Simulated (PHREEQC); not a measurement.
Dissolve 0.26 mol/kgw NaBr, 0.0016 mol/kgw MgSO4 and 0.072 mol/kgw NaCl at 25 °C. Closed to the air; pH follows from the charge balance.

Equilibrium calculation in PHREEQC: Pitzer model, pitzer.dat.

Question: Give the saturation index SI = log(IAP/K) of Epsomite (MgSO4:7H2O), Thenardite (Na2SO4), Hexahydrite (MgSO4:6H2O), Mirabilite (Na2SO4:10H2O), Halite (NaCl), before anything precipitates. Which could form?

Answer: Epsomite -5.11; Thenardite -4.54; Hexahydrite -5.39; Mirabilite -3.65; Halite -3.51. All of them are undersaturated.

A positive SI says that a solid can form, not how fast.
